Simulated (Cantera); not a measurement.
Predominance diagram of Mg at 900 K against the partial pressures of O2 and Cl2 (log10, bar). Standard-state values (1 bar) from the NASA 1993 polynomials, evaluated with Cantera. Candidates: Mg(s), MgCl2(s), MgO(s). Only these pure phases compete in this equilibrium. Not in the tables: oxide halides.

Question: Which phase is stable at these pairs, and which metal-bearing vapour leads over it? (-2.3, -19.1); (-14, 0); (-32.7, -5.5); (-30.3, -5.5); (0, -2.7); (-16.3, 0); (-2.3, -10.9)

Answer: 
```tsv
log p(O2)	log p(Cl2)	phase	chief vapour	log p (bar)
-2.3	-19.1	MgO(s)	MgCl2	-23.4
-14	0	MgCl2(s)	MgCl2	-5.1
-32.7	-5.5	MgCl2(s)	MgCl2	-5.1
-30.3	-5.5	MgCl2(s)	MgCl2	-5.1
0	-2.7	MgO(s)	MgCl2	-8.1
-16.3	0	MgCl2(s)	MgCl2	-5.1
-2.3	-10.9	MgO(s)	MgCl2	-15.2
```
